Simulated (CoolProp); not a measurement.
A single-stage vapour-compression cycle with the fluid: evaporating at 288.15 K (dew point), condensing at 351.15 K (bubble point), superheat 5 K, subcooling 0 K, compressor efficiency 0.9, no pressure losses. The same conditions are run with several fluids, on thermodynamics alone (safety and materials aside).

Model: reference Helmholtz-energy equation of state of each fluid (acetone: Lemmon 2006; R227EA: Lemmon 2016; fluoroethane (R161): Wu 2012; R1234ze(E): Thol 2016; diethyl ether: Thol 2014; R123: Younglove 1994), in CoolProp.

### Question
Rank acetone, R227EA, fluoroethane (R161), R1234ze(E), diethyl ether, R123 by cooling COP, highest first.

### Answer
acetone (3.43), R123 (3.10), diethyl ether (3.01), fluoroethane (R161) (2.64), R1234ze(E) (2.44), R227EA (1.85)

| fluid | pressure ratio | discharge temperature (K) | refrigerating effect (kJ/kg) | volumetric capacity (kJ/m³) |
|---|---|---|---|---|
| acetone | 10.4 | 384.4 | 412 | 196 |
| R227EA | 5.38 | 351.2 | 40.9 | 1050 |
| fluoroethane (R161) | 4.53 | 378.9 | 206 | 3240 |
| R1234ze(E) | 5.28 | 356.0 | 85.2 | 1610 |
| diethyl ether | 7.96 | 351.2 | 231 | 346 |
| R123 | 7.49 | 354.2 | 113 | 452 |

The compression ends wet for: R227EA; diethyl ether.
